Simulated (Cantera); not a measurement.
Cantera run:

```python
import numpy as np
import cantera as ct

gas_names = """
    Electron C C+ C- CF CF+ CF2 CF2+ CF3 CF3+ CF4 CH CH+ CHF3 CH2 CH2F2 CH3 CH3F CH4 C2 C2+ C2- C2F2
    C2F4 C2H C2HF C2H2,acetylene C2H2,vinylidene C2H3,vinyl C2H4 C2H5 C2H6 C3 C3H3,propargyl C3H4,allene
    C3H4,propyne C3H4,cyclo- C3H5,allyl C3H6,propylene C3H6,cyclo- C3H7,n-propyl C3H7,i-propyl C3H8 C4
    C4H2 C4H4,1,3-cyclo- C4H6,butadiene C4H6,2-butyne C4H6,cyclo- C4H8,1-butene C4H8,cis2-buten
    C4H8,tr2-butene C4H8,isobutene C4H8,cyclo- C4H9,n-butyl C4H9,i-butyl C4H9,s-butyl C4H9,t-butyl
    C4H10,isobutane C4H10,n-butane C5 C5H6,1,3cyclo- C5H8,cyclo- C5H10,1-pentene C5H10,cyclo-
    C5H11,pentyl C5H11,t-pentyl C5H12,n-pentane C5H12,i-pentane CH3C(CH3)2CH3 C6H2 C6H5,phenyl C6H6
    C6H10,cyclo- C6H12,1-hexene C6H12,cyclo- C6H13,n-hexyl C7H7,benzyl C7H8 C7H14,1-heptene
    C7H15,n-heptyl C7H16,n-heptane C8H8,styrene C8H10,ethylbenz C8H16,1-octene C8H17,n-octyl
    C8H18,isooctane C8H18,n-octane C9H19,n-nonyl C10H8,naphthale C10H21,n-decyl C12H9,o-bipheny
    C12H10,bipheny F F+ F- F2 H H+ H- HF H2 H2+ H2- H2F2 H3F3 H4F4 H5F5 H6F6 H7F7
""".split()
cond_names = """
    C(gr) C6H6(L) C7H8(L) C8H18(L),n-octa
""".split()


def load(file, names, dense=False):
    # The tables refer to 1 bar. Condensed volumes are neglected.
    table = {s.name: s for s in ct.Species.list_from_file(file)}
    out = []
    for n in names:
        d = dict(table[n].input_data)
        d["thermo"] = dict(d["thermo"], **{"reference-pressure": 1e5})
        if dense:
            d["equation-of-state"] = {"model": "constant-volume", "density": "1e6 g/cm^3"}
        out.append(ct.Species.from_dict(d))
    return out


gas = ct.Solution(thermo="ideal-gas", species=load("nasa_gas.yaml", gas_names))
cond = {s.name: ct.Solution(thermo="fixed-stoichiometry", species=[s], name=s.name)
        for s in load("nasa_condensed.yaml", cond_names, dense=True)}
atoms = {
    'CH2F2': {'C': 1, 'H': 2, 'F': 2},
    'F2': {'F': 2},
}
top_T = {'C(gr)': 4500}  # K; cautious upper limits of use, not melting points


def equilibrate(T, P, feed):
    n = {}
    for name, mol in feed.items():
        for a, k in atoms[name].items():
            n[a] = n.get(a, 0.0) + k * mol
    gas.TPX = T, P, n
    mass = sum(n.values()) * gas.mean_molecular_weight
    gas.equilibrate("TP")
    valid = [c for c in cond.values() if c.min_temp <= T <= top_T.get(c.name, c.max_temp)]
    mix = ct.Mixture([(gas, mass / gas.mean_molecular_weight)] + [(c, 0.0) for c in valid])
    mix.T, mix.P = T, P
    mix.equilibrate("TP", solver="vcs", rtol=1e-11, max_steps=5000)
    return mix


results = []
feed = {'CH2F2': 1, 'F2': 1.8}  # mol
P = 18000  # Pa
for T in [3000, 3500, 4000, 4500, 5000]:
    mix = equilibrate(T, P, feed)
    results.append((T, P, feed, dict(zip(mix.species_names, mix.species_moles))))
    x = sorted(zip(gas.X, gas.species_names), reverse=True)
    print(f"T = {T:g} K  P = {P:g} Pa  gas = {mix.phase_moles(0):.4g} mol")
    print("   x: " + "  ".join(f"{s} {v:.3e}" for v, s in x if v > 1e-06))
    print("   condensed (mol): " + ("  ".join(f"{mix.phase(i).name} {mix.phase_moles(i):.4g}"
          for i in range(1, mix.n_phases) if mix.phase_moles(i) > 1e-12) or "none"))
```

Output:

```
T = 3000 K  P = 18000 Pa  gas = 4.836 mol
   x: HF 4.126e-01  F 3.833e-01  CF2 1.556e-01  CF 4.314e-02  CF3 1.606e-03  C3 1.595e-03  H 9.227e-04  CF4 6.697e-04  C 2.739e-04  C2 1.666e-04  C2F2 8.491e-05  C5 2.763e-05  C2HF 1.649e-05  C2H 9.335e-06  H2 6.147e-06  C4 5.244e-06  F2 4.086e-06  CHF3 1.198e-06
   condensed (mol): none
T = 3500 K  P = 18000 Pa  gas = 5.785 mol
   x: F 5.290e-01  HF 3.289e-01  CF 7.357e-02  C3 2.029e-02  CF2 1.821e-02  H 1.623e-02  C 8.250e-03  C2 4.547e-03  C5 3.395e-04  C2H 2.743e-04  H2 1.360e-04  C4 1.180e-04  C2HF 3.312e-05  CF3 3.232e-05  C2F2 1.728e-05  CH 9.066e-06  C2H2,acetylene 7.298e-06  CF+ 3.147e-06  F2 2.893e-06  F- 2.252e-06
   condensed (mol): none
T = 4000 K  P = 18000 Pa  gas = 6.793 mol
   x: F 5.941e-01  HF 1.855e-01  H 1.067e-01  C 4.669e-02  CF 4.222e-02  C3 1.153e-02  C2 1.048e-02  CF2 1.236e-03  H2 8.068e-04  C2H 5.120e-04  CH 7.388e-05  C4 4.636e-05  C5 3.689e-05  CF+ 1.211e-05  C2H2,acetylene 7.921e-06  Electron 7.801e-06  C2HF 7.301e-06  F- 4.148e-06  F2 1.718e-06
   condensed (mol): none
T = 4500 K  P = 18000 Pa  gas = 8.018 mol
   x: F 6.346e-01  H 1.985e-01  C 9.555e-02  HF 4.950e-02  CF 1.411e-02  C2 5.656e-03  C3 1.110e-03  H2 5.935e-04  C2H 1.008e-04  CH 8.628e-05  CF2 7.673e-05  CF+ 2.932e-05  Electron 2.802e-05  F- 3.944e-06  C+ 2.722e-06  C4 1.803e-06  F2 1.079e-06
   condensed (mol): none
T = 5000 K  P = 18000 Pa  gas = 8.457 mol
   x: F 6.470e-01  H 2.246e-01  C 1.113e-01  HF 1.140e-02  CF 3.710e-03  C2 1.486e-03  H2 2.195e-04  Electron 7.001e-05  C3 4.837e-05  CH 4.412e-05  CF+ 4.299e-05  C+ 2.989e-05  C2H 8.123e-06  CF2 5.087e-06  F- 3.201e-06
   condensed (mol): none
```

Cantera equilibrium calculation (NASA polynomials, part measured and part estimated; ideal gas, pure solids and liquids). Gases not in the tables: C2F6 and larger saturated fluorocarbons.
